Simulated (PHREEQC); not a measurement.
A solution holds 0.05 mol FeSO4, 0.0027 mol CaCl2 and 0.19 mol Na2SO4 per kg of water, at 30 °C. Closed to the air; pH follows from the charge balance.

Computed with PHREEQC (ion-association model, phreeqc.dat).

Question: Give the saturation index SI = log(IAP/K) of Halite (NaCl), Gypsum (CaSO4:2H2O), Melanterite (FeSO4:7H2O), before anything precipitates. Which could form?

Answer: Halite -4.67; Gypsum -0.46; Melanterite -1.67. All of them are undersaturated. (pH 6.12.)

A positive SI says that a solid can form, not how fast.
